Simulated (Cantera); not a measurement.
A freely propagating, adiabatic, planar premixed flame of 5.67 % C2H4, 20.0 % O2, 74.3 % N2, equivalence ratio 0.85, unburnt at 475 K and 0.217 atm; multicomponent+Soret transport, grid criteria slope 0.08 and curve 0.16, no radiation.

Computed with Cantera and GRI-Mech 3.0 (53 species, 325 reactions). GRI-Mech 3.0 was tuned for natural gas; its chemistry of ethylene as a main component is partial and can be far from experiment. Burning velocities carry a grid error of a few per cent, more on coarse grids.

Q: Predict: laminar burning velocity; thermal thickness; peak x(HO2); peak x(C2H6).

A: 
| Property | Value |
|---|---|
| laminar burning velocity | 182 cm/s |
| thermal thickness | 1.08 mm |
| peak x(HO2) | 0.000598 |
| peak x(C2H6) | 0.000259 |
